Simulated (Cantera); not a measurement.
Predominance diagram of Al at 750 K against the partial pressures of O2 and N2 (log10, bar). Source: NASA polynomial tables (part measured, part estimated), evaluated in Cantera. Candidates: Al(s), AlN(s), Al2O3(s). Only these pure phases compete in this equilibrium. 

```
log p(N2) \ log p(O2)
        columns: -48, -45.9, -43.8, -41.7, -39.7, -37.6, -35.5, -33.4, -31.3, -29.2, -27.1, -25, -23, -20.9, -18.8, -16.7, -14.6, -12.5, -10.4, -8.3, -6.3, -4.2, -2.1, 0
      0  A A B B B B B B B B B B B B B B B B B B B B B B
   -1.9  A B B B B B B B B B B B B B B B B B B B B B B B
   -3.8  A B B B B B B B B B B B B B B B B B B B B B B B
   -5.7  B B B B B B B B B B B B B B B B B B B B B B B B
   -7.6  B B B B B B B B B B B B B B B B B B B B B B B B
   -9.4  B B B B B B B B B B B B B B B B B B B B B B B B
  -11.3  B B B B B B B B B B B B B B B B B B B B B B B B
  -13.2  B B B B B B B B B B B B B B B B B B B B B B B B
  -15.1  B B B B B B B B B B B B B B B B B B B B B B B B
    -17  B B B B B B B B B B B B B B B B B B B B B B B B
```

A: AlN(s); B: Al2O3(s).
